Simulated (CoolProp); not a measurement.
A single-stage vapour-compression cycle with the fluid: evaporating at 285.15 K (dew point), condensing at 312.15 K (bubble point), superheat 8 K, subcooling 5 K, compressor efficiency 0.7, no pressure losses. The same conditions are run with several fluids, on thermodynamics alone (safety and materials aside).

Model: reference Helmholtz-energy equation of state of each fluid (R407C: Lemmon 2003; R236EA: Rui 2013; R1123: Akasaka 2020; R1132(E): Akasaka 2024; R113: Marx 1992; R410A: Lemmon 2003), in CoolProp. Blends and air are pseudo-pure fits.

Question: Rank R407C, R236EA, R1123, R1132(E), R113, R410A by cooling COP, highest first.

Answer: R113 (7.00), R236EA (6.83), R1132(E) (6.25), R410A (6.17), R1123 (5.83), R407C (5.27)

| fluid | pressure ratio | discharge temperature (K) | refrigerating effect (kJ/kg) | volumetric capacity (kJ/m³) |
|---|---|---|---|---|
| R407C | 2.48 | 342.1 | 172 | 4810 |
| R236EA | 2.56 | 320.7 | 142 | 1180 |
| R1123 | 1.95 | 332.3 | 130 | 8420 |
| R1132(E) | 2.01 | 337.5 | 203 | 7420 |
| R113 | 2.89 | 324.7 | 140 | 286 |
| R410A | 2.06 | 338.5 | 179 | 7500 |
